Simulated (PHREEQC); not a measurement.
PHREEQC input (ion-association model, wateq4f.dat):

```
SOLUTION 1
  temp 25
  units mmol/kgw
  pH 7 charge
  S(6) 11
  Rb 22
  Br 8.6
  Ca 4.3
END
```

Output:

```
Initial solution 1.

-----------------------------Solution composition------------------------------

	Elements           Molality       Moles

	Br                8.600e-03   8.600e-03
	Ca                4.300e-03   4.300e-03
	Rb                2.200e-02   2.200e-02
	S(6)              1.100e-02   1.100e-02

----------------------------Description of solution----------------------------

                                       pH  =   7.071      Charge balance
                                       pe  =   4.000
                        Activity of water  =   0.999
                 Ionic strength (mol/kgw)  =   4.044e-02
                       Mass of water (kg)  =   1.000e+00
                 Total alkalinity (eq/kg)  =  -1.220e-18
                       Temperature (°C)  =  25.00
                  Electrical balance (eq)  =  -9.756e-13
 Percent error, 100*(Cat-|An|)/(Cat+|An|)  =  -0.00
                               Iterations  =   4
                                  Total H  = 1.110124e+02
                                  Total O  = 5.555022e+01

----------------------------Distribution of species----------------------------

                                               Log       Log       Log    mole V
   Species          Molality    Activity  Molality  Activity     Gamma  cm³/mol

   OH-             1.427e-07   1.178e-07    -6.846    -6.929    -0.083     (0)
   H+              9.849e-08   8.494e-08    -7.007    -7.071    -0.064      0.00
   H2O             5.551e+01   9.992e-01     1.744    -0.000     0.000     18.07
Br            8.600e-03
   Br-             8.600e-03   7.166e-03    -2.066    -2.145    -0.079     (0)
Ca            4.300e-03
   Ca+2            2.934e-03   1.465e-03    -2.533    -2.834    -0.302     (0)
   CaSO4           1.366e-03   1.379e-03    -2.865    -2.860     0.004     (0)
   CaOH+           3.387e-09   2.860e-09    -8.470    -8.544    -0.073     (0)
   CaHSO4+         8.234e-10   6.861e-10    -9.084    -9.164    -0.079     (0)
H(0)          1.012e-25
   H2              5.060e-26   5.107e-26   -25.296   -25.292     0.004     (0)
O(0)          0.000e+00
   O2              0.000e+00   0.000e+00   -41.801   -41.797     0.004     (0)
Rb            2.200e-02
   Rb+             2.200e-02   1.833e-02    -1.658    -1.737    -0.079     (0)
S(6)          1.100e-02
   SO4-2           9.634e-03   4.718e-03    -2.016    -2.326    -0.310     (0)
   CaSO4           1.366e-03   1.379e-03    -2.865    -2.860     0.004     (0)
   HSO4-           4.674e-08   3.896e-08    -7.330    -7.409    -0.079     (0)
   CaHSO4+         8.234e-10   6.861e-10    -9.084    -9.164    -0.079     (0)

------------------------------Saturation indices-------------------------------

  Phase               SI** log IAP   log K(298 K,   1 atm)

  Gypsum           -0.58     -5.16   -4.58  CaSO4:2H2O
  H2(g)           -22.14    -25.29   -3.15  H2
  H2O(g)           -1.51     -0.00    1.51  H2O
  O2(g)           -38.90    -41.80   -2.89  O2
  Portlandite     -11.49     11.31   22.80  Ca(OH)2

**For a gas, SI = log10(fugacity). Fugacity = pressure * phi / 1 atm.
  For ideal gases, phi = 1.
```

This is a speciation only: nothing precipitates in the calculation. Species that the database lacks are ignored. Rows of some solids may be left out of the saturation table. The pe isn't typed and stays at its default of 4, so the indices of metals, sulfur and redox gases mean little.
